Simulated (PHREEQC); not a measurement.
**Acid rinse or clean: speciation**

Solution (5 °C): 0.052 mol HCl and 7.5e-05 mol FeCl3 per kg of water. Closed to the air; pH follows from the charge balance.

Equilibrium calculation in PHREEQC: ion-association model, wateq4f.dat.

Q: Give the saturation index SI = log(IAP/K) of Goethite (FeOOH), Hematite (Fe2O3), before anything precipitates. Which could form?

A: Goethite -0.60; Hematite +0.71. Supersaturated: Hematite. (pH 1.35.)

At this temperature some constants are extrapolated from 25 °C, and those without enthalpy data are left unchanged.

A positive SI says that a solid can form, not how fast.
